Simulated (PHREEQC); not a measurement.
Part of a PHREEQC output (ion-association model, wateq4f.dat) (species under 1e-09 mol/kgw left out):

```
Initial solution 1.

-----------------------------Solution composition------------------------------

	Elements           Molality       Moles

	Br                9.720e-05   9.720e-05
	Ca                1.490e-03   1.490e-03
	Cl                1.490e-03   1.490e-03
	K                 5.370e-04   5.370e-04
	Mg                2.000e-03   2.000e-03
	N(5)              2.830e-05   2.830e-05
	Na                2.750e-03   2.750e-03
	O(0)              7.750e-06   7.750e-06
	P                 8.670e-06   8.670e-06
	S(6)              7.010e-03   7.010e-03
	Zn                1.630e-06   1.630e-06

----------------------------Description of solution----------------------------

                                       pH  =   2.610
                                       pe  =   9.200
                        Activity of water  =   1.000
                 Ionic strength (mol/kgw)  =   1.956e-02
                       Mass of water (kg)  =   1.000e+00
                 Total alkalinity (eq/kg)  =  -3.589e-03
                       Temperature (°C)  =  25.00
                  Electrical balance (eq)  =  -1.785e-03
 Percent error, 100*(Cat-|An|)/(Cat+|An|)  =  -7.50
                               Iterations  =  10
                                  Total H  = 1.110160e+02
                                  Total O  = 5.553438e+01

---------------------------------Redox couples---------------------------------

	Redox couple             pe  Eh (volts)

	O(-2)/O(0)          17.5576      1.0386

----------------------------Distribution of species----------------------------

                                               Log       Log       Log    mole V
   Species          Molality    Activity  Molality  Activity     Gamma  cm³/mol

   H+              2.757e-03   2.455e-03    -2.560    -2.610    -0.050      0.00
   H2O             5.551e+01   9.997e-01     1.744    -0.000     0.000     18.07
Br            9.720e-05
   Br-             9.720e-05   8.474e-05    -4.012    -4.072    -0.060     (0)
Ca            1.490e-03
   Ca+2            1.096e-03   6.473e-04    -2.960    -3.189    -0.229     (0)
   CaSO4           3.873e-04   3.891e-04    -3.412    -3.410     0.002     (0)
   CaHSO4+         6.418e-06   5.595e-06    -5.193    -5.252    -0.060     (0)
   CaH2PO4+        1.056e-07   9.260e-08    -6.976    -7.033    -0.057     (0)
Cl            1.490e-03
   Cl-             1.490e-03   1.294e-03    -2.827    -2.888    -0.061     (0)
   ZnCl+           2.706e-09   2.356e-09    -8.568    -8.628    -0.060     (0)
K             5.370e-04
   K+              5.260e-04   4.569e-04    -3.279    -3.340    -0.061     (0)
   KSO4-           1.103e-05   9.671e-06    -4.957    -5.015    -0.057     (0)
Mg            2.000e-03
   Mg+2            1.408e-03   8.412e-04    -2.851    -3.075    -0.224     (0)
   MgSO4           5.914e-04   5.940e-04    -3.228    -3.226     0.002     (0)
   MgH2PO4+        1.748e-07   1.533e-07    -6.757    -6.815    -0.057     (0)
N(5)          2.830e-05
   NO3-            2.830e-05   2.450e-05    -4.548    -4.611    -0.063     (0)
Na            2.750e-03
   Na+             2.709e-03   2.366e-03    -2.567    -2.626    -0.059     (0)
   NaSO4-          4.075e-05   3.573e-05    -4.390    -4.447    -0.057     (0)
O(0)          7.750e-06
   O2              3.875e-06   3.892e-06    -5.412    -5.410     0.002     (0)
P             8.670e-06
   H2PO4-          6.378e-06   5.591e-06    -5.195    -5.252    -0.057     (0)
   H3PO4           2.012e-06   2.021e-06    -5.696    -5.694     0.002     (0)
   MgH2PO4+        1.748e-07   1.533e-07    -6.757    -6.815    -0.057     (0)
   CaH2PO4+        1.056e-07   9.260e-08    -6.976    -7.033    -0.057     (0)
S(6)          7.010e-03
   SO4-2           5.149e-03   3.012e-03    -2.288    -2.521    -0.233     (0)
   HSO4-           8.238e-04   7.189e-04    -3.084    -3.143    -0.059     (0)
   MgSO4           5.914e-04   5.940e-04    -3.228    -3.226     0.002     (0)
   CaSO4           3.873e-04   3.891e-04    -3.412    -3.410     0.002     (0)
   NaSO4-          4.075e-05   3.573e-05    -4.390    -4.447    -0.057     (0)
   KSO4-           1.103e-05   9.671e-06    -4.957    -5.015    -0.057     (0)
   CaHSO4+         6.418e-06   5.595e-06    -5.193    -5.252    -0.060     (0)
   ZnSO4           4.754e-07   4.775e-07    -6.323    -6.321     0.002     (0)
   Zn(SO4)2-2      2.024e-08   1.169e-08    -7.694    -7.932    -0.238     (0)
Zn            1.630e-06
   Zn+2            1.132e-06   6.762e-07    -5.946    -6.170    -0.224     (0)
   ZnSO4           4.754e-07   4.775e-07    -6.323    -6.321     0.002     (0)
   Zn(SO4)2-2      2.024e-08   1.169e-08    -7.694    -7.932    -0.238     (0)
   ZnCl+           2.706e-09   2.356e-09    -8.568    -8.628    -0.060     (0)

------------------------------Saturation indices-------------------------------

  Phase               SI** log IAP   log K(298 K,   1 atm)

  Bianchite        -6.93     -8.69   -1.76  ZnSO4:6H2O
  Brucite         -14.70      2.14   16.84  Mg(OH)2
  Epsomite         -3.46     -5.60   -2.14  MgSO4:7H2O
  Goslarite        -6.73     -8.69   -1.96  ZnSO4:7H2O
  Gypsum           -1.13     -5.71   -4.58  CaSO4:2H2O
  H2(g)           -23.62    -26.77   -3.15  H2
  H2O(g)           -1.51     -0.00    1.51  H2O
  Halite           -7.10     -5.51    1.58  NaCl
  Hydroxyapatite  -31.63    -35.05   -3.42  Ca5(PO4)3OH
  Mirabilite       -6.66     -7.77   -1.11  Na2SO4:10H2O
  O2(g)            -2.52     -5.41   -2.89  O2
  Portlandite     -20.77      2.03   22.80  Ca(OH)2
  Thenardite       -7.59     -7.77   -0.18  Na2SO4
  Zincite(c)      -12.09     -0.95   11.14  ZnO
  Zincosite       -11.70     -8.69    3.01  ZnSO4
  Zn(NO3)2:6H2O   -18.83    -15.39    3.44  Zn(NO3)2:6H2O
  Zn(OH)2-a       -13.40     -0.95   12.45  Zn(OH)2
  Zn(OH)2-b       -12.70     -0.95   11.75  Zn(OH)2
  Zn(OH)2-c       -13.15     -0.95   12.20  Zn(OH)2
  Zn(OH)2-e       -12.45     -0.95   11.50  Zn(OH)2
  Zn(OH)2-g       -12.66     -0.95   11.71  Zn(OH)2
  Zn2(OH)2SO4     -17.14     -9.64    7.50  Zn2(OH)2SO4
  Zn2(OH)3Cl      -22.60     -7.40   15.20  Zn2(OH)3Cl
  Zn3(PO4)2:4w    -25.64    -57.68  -32.04  Zn3(PO4)2:4H2O
  Zn3O(SO4)2      -37.35    -18.33   19.02  ZnO:2ZnSO4
  Zn4(OH)6SO4     -39.94    -11.54   28.40  Zn4(OH)6SO4
  Zn5(OH)8Cl2     -54.25    -15.75   38.50  Zn5(OH)8Cl2
  ZnBr2:2H2O      -19.52    -14.31    5.21  ZnBr2:2H2O
  ZnCl2           -18.98    -11.95    7.03  ZnCl2
  ZnMetal         -50.33    -24.57   25.76  Zn
  ZnO(a)          -12.26     -0.95   11.31  ZnO
  ZnSO4:H2O        -8.12     -8.69   -0.57  ZnSO4:H2O

**For a gas, SI = log10(fugacity). Fugacity = pressure * phi / 1 atm.
  For ideal gases, phi = 1.
```

**Question.** What share of the Mg does its main species hold, and what mean charge does dissolved Mg carry?

**Answer.** Mg+2 holds 70 % of the Mg; over all its species the charge per Mg is 1.41.

This is a speciation only: nothing precipitates in the calculation. Complexes and solids missing from the database can't appear. H3PO4, which wateq4f.dat lacks, is added to it with the constant of phreeqc.dat. The database has no phosphate complexes of Zn. Rows of some solids may be left out of the saturation table.
